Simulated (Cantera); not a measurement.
An isothermal, constant-pressure homogeneous reactor starts with CH4 : H2O = 1 : 1.4 (molar parts), at 1673 K and 360 Torr.

Detailed kinetics in Cantera: GRI-Mech 3.0 (53 species, 325 reactions).

x: mole fraction; the columns are a selection and need not sum to one.

| t (s) | x CH4 | x H2O | x C2H2 | x CH2O | x H2O2 |
|---|---|---|---|---|---|
| 0.000300 | 0.412 | 0.583 | 2.52e-5 | 7.55e-6 | 2.78e-12 |
| 0.000754 | 0.400 | 0.580 | 0.000548 | 2.49e-5 | 5.74e-12 |
| 0.00189 | ? | 0.567 | ? | ? | 6.73e-12 |
| 0.00475 | 0.295 | 0.537 | 0.0325 | 1.92e-5 | 4.96e-12 |
| 0.0119 | ? | 0.497 | ? | ? | 3.80e-12 |
| 0.0300 | 0.127 | 0.454 | 0.0952 | 4.86e-6 | 3.18e-12 |
| 0.0754 | 0.0663 | 0.409 | 0.109 | 2.24e-6 | 2.82e-12 |
| 0.189 | 0.0380 | 0.353 | 0.102 | 1.07e-6 | 2.17e-12 |
| 0.475 | 0.0280 | 0.281 | 0.0766 | 5.39e-7 | 1.23e-12 |
| 1.19 | 0.0203 | 0.205 | 0.0467 | 2.45e-7 | <1e-12 |
| 3.00 | 0.0126 | 0.142 | 0.0216 | 1.08e-7 | <1e-12 |

**Question.** Complete the blanks.

**Answer.** 
- 0.00189, x CH4: 0.363
- 0.00189, x C2H2: 0.00700
- 0.00189, x CH2O: 3.24e-5
- 0.0119, x CH4: 0.210
- 0.0119, x C2H2: 0.0667
- 0.0119, x CH2O: 1.00e-5
